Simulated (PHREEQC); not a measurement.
PHREEQC input (ion-association model, phreeqc.dat):

```
SOLUTION 1
  temp 25
  units mmol/kgw
  pH 7 charge
  S(6) 1.9
  Ca 1.9
  Cl 0.38
  Zn 0.19
END
```

Output (species under 1e-10 mol/kgw left out):

```
Initial solution 1.

-----------------------------Solution composition------------------------------

	Elements           Molality       Moles

	Ca                1.900e-03   1.900e-03
	Cl                3.800e-04   3.800e-04
	S(6)              1.900e-03   1.900e-03
	Zn                1.900e-04   1.900e-04

----------------------------Description of solution----------------------------

                                       pH  =   6.446      Charge balance
                                       pe  =   4.000
    Specific Conductance (µS/cm,  25°C)  = 449
                        Density (g/cm³)  =   0.99733
                               Volume (L)  =   1.00297
                        Activity of water  =   1.000
                 Ionic strength (mol/kgw)  =   7.086e-03
                       Mass of water (kg)  =   1.000e+00
                 Total alkalinity (eq/kg)  =   2.502e-16
                       Temperature (°C)  =  25.00
                  Electrical balance (eq)  =   3.795e-15
 Percent error, 100*(Cat-|An|)/(Cat+|An|)  =   0.00
                               Iterations  =   4
                                  Total H  = 1.110124e+02
                                  Total O  = 5.551382e+01

----------------------------Distribution of species----------------------------

                                               Log       Log       Log    mole V
   Species          Molality    Activity  Molality  Activity     Gamma  cm³/mol

   H+              3.879e-07   3.584e-07    -6.411    -6.446    -0.034      0.00
   OH-             3.090e-08   2.824e-08    -7.510    -7.549    -0.039     -4.05
   H2O             5.551e+01   9.999e-01     1.744    -0.000     0.000     18.07
Ca            1.900e-03
   Ca+2            1.660e-03   1.176e-03    -2.780    -2.930    -0.150    -17.97
   CaSO4           2.401e-04   2.405e-04    -3.620    -3.619     0.001      7.50
   CaHSO4+         6.191e-10   5.665e-10    -9.208    -9.247    -0.039     (0)
   CaOH+           5.950e-10   5.445e-10    -9.225    -9.264    -0.039     (0)
Cl            3.800e-04
   Cl-             3.799e-04   3.473e-04    -3.420    -3.459    -0.039     18.12
   ZnCl+           1.147e-07   1.049e-07    -6.940    -6.979    -0.039    -13.88
   ZnOHCl          3.596e-09   3.602e-09    -8.444    -8.443     0.001     (0)
S(6)          1.900e-03
   SO4-2           1.629e-03   1.150e-03    -2.788    -2.939    -0.151     14.71
   CaSO4           2.401e-04   2.405e-04    -3.620    -3.619     0.001      7.50
   ZnSO4           3.021e-05   3.026e-05    -4.520    -4.519     0.001     21.71
   Zn(SO4)2-2      4.034e-07   2.829e-07    -6.394    -6.548    -0.154    -12.89
   HSO4-           4.379e-08   4.007e-08    -7.359    -7.397    -0.039     40.33
   CaHSO4+         6.191e-10   5.665e-10    -9.208    -9.247    -0.039     (0)
Zn            1.900e-04
   Zn+2            1.589e-04   1.123e-04    -3.799    -3.950    -0.151    -25.19
   ZnSO4           3.021e-05   3.026e-05    -4.520    -4.519     0.001     21.71
   Zn(SO4)2-2      4.034e-07   2.829e-07    -6.394    -6.548    -0.154    -12.89
   ZnOH+           3.753e-07   3.434e-07    -6.426    -6.464    -0.039     (0)
   ZnCl+           1.147e-07   1.049e-07    -6.940    -6.979    -0.039    -13.88
   Zn(OH)2         1.098e-08   1.100e-08    -7.959    -7.959     0.001     (0)
   ZnOHCl          3.596e-09   3.602e-09    -8.444    -8.443     0.001     (0)

------------------------------Saturation indices-------------------------------

  Phase               SI** log IAP   log K(298 K,   1 atm)

  Gypsum           -1.29     -5.87   -4.58  CaSO4:2H2O
  H2(g)           -20.94    -24.04   -3.10  H2
  H2O(g)           -1.50     -0.00    1.50  H2O
  O2(g)           -41.41    -44.30   -2.89  O2
  Zn(OH)2(e)       -2.56      8.94   11.50  Zn(OH)2

**For a gas, SI = log10(fugacity). Fugacity = pressure * phi / 1 atm.
  For ideal gases, phi = 1.
```

No solid was allowed to form. Species that the database lacks are ignored. Rows of some solids may be left out of the saturation table. The pe isn't typed and stays at its default of 4, so the indices of metals, sulfur and redox gases mean little.
